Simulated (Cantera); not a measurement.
A freely propagating, adiabatic, planar premixed flame of CH4 : H2 : O2 : N2 : H2O = 1 : 0.23 : 3.16 : 12 : 2.9 (molar parts), equivalence ratio 0.67, unburnt at 573 K and 0.484 atm; mixture-averaged transport, grid criteria slope 0.08 and curve 0.16, no radiation.

Cantera simulation using GRI-Mech 3.0 (53 species, 325 reactions); the numbers are that mechanism's predictions, not measurements. Burning velocities carry a grid error of a few per cent, more on coarse grids.

**Question.** What does this change do: O2 3.16 to 2.4 parts?

**Answer.** 
```tsv
quantity	before	after
laminar burning velocity	52.5 cm/s	44.8 cm/s
thermal thickness	1.21 mm	1.43 mm
peak x(H2O2)	2.09e-5	1.43e-5
peak x(O)	0.00185	0.00131
peak x(CH2O)	0.000635	0.000556
```
